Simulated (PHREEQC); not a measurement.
PHREEQC input (ion-association model, wateq4f.dat):

```
SOLUTION 1
  temp 25
  units mmol/kgw
  pH 7 charge
  S(6) 3.4
  Cu(2) 3.4
  N(5) 40
END
```

Output (species under 1e-08 mol/kgw left out):

```
Initial solution 1.

-----------------------------Solution composition------------------------------

	Elements           Molality       Moles

	Cu(2)             3.400e-03   3.400e-03
	N(5)              4.000e-02   4.000e-02
	S(6)              3.400e-03   3.400e-03

----------------------------Description of solution----------------------------

                                       pH  =   1.489      Charge balance
                                       pe  =   4.000
                        Activity of water  =   0.999
                 Ionic strength (mol/kgw)  =   4.878e-02
                       Mass of water (kg)  =   1.000e+00
                 Total alkalinity (eq/kg)  =  -4.000e-02
                       Temperature (°C)  =  25.00
                  Electrical balance (eq)  =   2.212e-17
 Percent error, 100*(Cat-|An|)/(Cat+|An|)  =   0.00
                               Iterations  =   9
                                  Total H  = 1.110524e+02
                                  Total O  = 5.563982e+01

----------------------------Distribution of species----------------------------

                                               Log       Log       Log    mole V
   Species          Molality    Activity  Molality  Activity     Gamma  cm³/mol

   H+              3.793e-02   3.242e-02    -1.421    -1.489    -0.068      0.00
   H2O             5.551e+01   9.986e-01     1.744    -0.001     0.000     18.07
Cu(2)         3.400e-03
   Cu+2            3.229e-03   1.567e-03    -2.491    -2.805    -0.314     (0)
   CuSO4           1.708e-04   1.727e-04    -3.768    -3.763     0.005     (0)
N(5)          4.000e-02
   NO3-            4.000e-02   3.233e-02    -1.398    -1.490    -0.093     (0)
S(6)          3.400e-03
   HSO4-           2.069e-03   1.701e-03    -2.684    -2.769    -0.085     (0)
   SO4-2           1.161e-03   5.397e-04    -2.935    -3.268    -0.333     (0)
   CuSO4           1.708e-04   1.727e-04    -3.768    -3.763     0.005     (0)

------------------------------Saturation indices-------------------------------

  Phase               SI** log IAP   log K(298 K,   1 atm)

  Antlerite       -14.02     -5.73    8.29  Cu3(OH)4SO4
  Brochantite     -20.90     -5.56   15.34  Cu4(OH)6SO4
  Chalcanthite     -3.44     -6.08   -2.64  CuSO4:5H2O
  Cu(OH)2          -8.47      0.17    8.64  Cu(OH)2
  Cu2(OH)3NO3     -11.87     -2.63    9.24  Cu2(OH)3NO3
  CuOCuSO4        -17.43     -5.90   11.53  CuO:CuSO4
  CuSO4            -9.08     -6.07    3.01  CuSO4
  H2(g)           -10.98    -14.13   -3.15  H2
  H2O(g)           -1.51     -0.00    1.51  H2O
  Langite         -22.35     -5.56   16.79  Cu4(OH)6SO4:H2O
  O2(g)           -61.23    -64.12   -2.89  O2
  Tenorite         -7.45      0.17    7.62  CuO

**For a gas, SI = log10(fugacity). Fugacity = pressure * phi / 1 atm.
  For ideal gases, phi = 1.
```

No solid was allowed to form. Rows of some solids may be left out of the saturation table. The pe isn't typed and stays at its default of 4, so the indices of metals, sulfur and redox gases mean little.
